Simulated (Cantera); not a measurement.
A perfectly stirred reactor is fed with C2H4 : O2 : N2 = 0.01 : 0.011 : 1 (molar parts), at 14.8 atm; it is held at 1173 K, and followed from long to short residence time.

Computed with Cantera and GRI-Mech 3.0 (53 species, 325 reactions). GRI-Mech 3.0 was tuned for natural gas; its chemistry of ethylene as a main component is partial and can be far from experiment. The pressure lies above the range GRI-Mech 3.0 was tuned for (to about 10 atm).

x: mole fraction; the columns are a selection and need not sum to one.

```
τ (s)    x C2H4      x O2      x H2      x OH    x HO2    x CH2O   x H2O2
-------  ------  --------  --------  --------  -------  --------  -------
4.0         [?]  0.000102   0.00563  7.70e-10  6.26e-8   6.68e-6  1.68e-9
1.3         [?]  0.000177   0.00550   1.97e-9  1.63e-7   1.24e-5  4.70e-9
0.41        [?]  0.000312   0.00527   5.61e-9  4.20e-7   2.33e-5  1.43e-8
0.13        [?]  0.000552   0.00491   1.68e-8  1.03e-6   4.32e-5  4.86e-8
0.043       [?]  0.000949   0.00441   4.89e-8  2.35e-6   7.59e-5  1.73e-7
0.014       [?]   0.00159   0.00380   1.41e-7  5.07e-6  0.000126  6.36e-7
0.0044      [?]   0.00257   0.00309   3.96e-7  1.04e-5  0.000194  2.24e-6
0.0014      [?]   0.00389   0.00236   9.98e-7  1.95e-5  0.000269  6.79e-6
0.00046     [?]   0.00553   0.00165   2.16e-6  3.33e-5  0.000334  1.66e-5
0.00015     [?]   0.00747  0.000950   3.86e-6  5.07e-5  0.000363  3.01e-5
```

### Question
Fill in the missing entries.

### Answer

- 4.0, x C2H4: 0.00129
- 1.3, x C2H4: 0.00148
- 0.41, x C2H4: 0.00177
- 0.13, x C2H4: 0.00217
- 0.043, x C2H4: 0.00266
- 0.014, x C2H4: 0.00326
- 0.0044, x C2H4: 0.00398
- 0.0014, x C2H4: 0.00484
- 0.00046, x C2H4: 0.00589
- 0.00015, x C2H4: 0.00717
